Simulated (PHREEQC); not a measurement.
Consider water at 90 °C with 0.15 mol/kgw Pb(NO3)2, 0.00016 mol/kgw CuCl2, 0.00013 mol/kgw H2SO4 and 0.0001 mol/kgw NaCl. Closed to the air; pH follows from the charge balance.

Computed with PHREEQC (ion-association model, wateq4f.dat).

Problem. Give the saturation index SI = log(IAP/K) of Cu2(OH)3NO3 (Cu2(OH)3NO3), Larnakite (PbO:PbSO4), before anything precipitates. Which could form?

Solution. Cu2(OH)3NO3 -5.62; Larnakite +0.00. All of them are undersaturated. (pH 3.67.)

Away from 25 °C the constants follow the database's enthalpies or fits; those with neither stay at their 25 °C values.
